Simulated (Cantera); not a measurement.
A freely propagating, adiabatic, planar premixed flame of 7.13 % C₂H₄, 19.5 % O₂, 73.4 % N₂, equivalence ratio 1.1, unburnt at 623 K and 705 Torr; mixture-averaged transport, grid criteria slope 0.08 and curve 0.16, no radiation.

Detailed kinetics in Cantera: GRI-Mech 3.0 (53 species, 325 reactions). GRI-Mech 3.0 was tuned for natural gas; its chemistry of ethylene as a main component is partial and can be far from experiment. Burning velocities carry a grid error of a few per cent, more on coarse grids.

Question: Predict: laminar burning velocity; thermal thickness; peak x(CH₂CO); peak x(C₂H); peak x(CH₂).

Answer: 
```json
{
  "laminar_burning_velocity": "296 cm/s",
  "thermal_thickness": "0.241 mm",
  "peak x(CH₂CO)": "0.00363",
  "peak x(C₂H)": "1.38e-5",
  "peak x(CH₂)": "0.000132"
}
```
